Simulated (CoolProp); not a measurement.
The fluid at 298.15 K and 1.77 MPa flows at 1.1 m/s in a round tube of 1 mm bore and 1.5 µm roughness, fully developed (64/Re and Nu = 3.66 if laminar; Colebrook and Gnielinski if turbulent). The same conditions are run with several fluids, on thermodynamics alone (safety and materials aside).

The numbers come from the reference Helmholtz-energy equation of state of each fluid (CHF3 (R23): Penoncello 2003; CF4 (R14): Platzer 1990; R13: Platzer 1990; C2F6 (R116): Lemmon 2006) in CoolProp. The equations of Platzer and Polt are older, rougher fits.

```csv
fluid,Reynolds number,Darcy friction factor,pressure drop (Pa/m),heat-transfer coefficient (W/(m² K)),mass flow (kg/h)
CHF3 (R23),4230,0.0408,1450,252,0.183
CF4 (R14),4050,0.0413,1680,242,0.209
R13,6680,0.0363,2010,337,0.285
C2F6 (R116),9280,0.0336,2560,526,0.391
```

Transport values come from each fluid's own correlations; those of CF4 (R14), R13, C2F6 (R116) are estimates that may be off by 10 % or more.
